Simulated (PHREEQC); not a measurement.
Synthetic water in mg/kgw, 25 °C, pH 5.81, pe 10.2: Na 12.2; K 2.46; Ca 7.9; Mg 0.3; Cl 6.08; S(6) as SO4 27.2; Alkalinity as HCO3 16.4; Ba 2.88; Ni 0.0296; Pb 0.0504.

Valence states are taken as typed.

The numbers come from PHREEQC with the ion-association model, wateq4f.dat.

```json
{
  "ionic_strength": "0.00151 mol/kgw",
  "charge_balance_error": "2.4 %"
}
```

| species | molality | activity | log γ |
|---|---|---|---|
| CO2 | 0.000899 | 0.000900 | 0.000 |
| Na+ | 0.000530 | 0.000508 | -0.019 |
| SO4-2 | 0.000273 | 0.000230 | -0.074 |
| HCO3- | 0.000270 | 0.000258 | -0.019 |
| Ca+2 | 0.000189 | 0.000160 | -0.074 |
| Cl- | 0.000171 | 0.000164 | -0.019 |
| K+ | 6.28e-5 | 6.01e-5 | -0.019 |
| Ba+2 | 1.91e-5 | 1.61e-5 | -0.074 |
| Mg+2 | 1.18e-5 | 9.94e-6 | -0.074 |

No solid was allowed to form. The solution is supersaturated, for example in Barite, so a real one may precipitate; this is no full list.
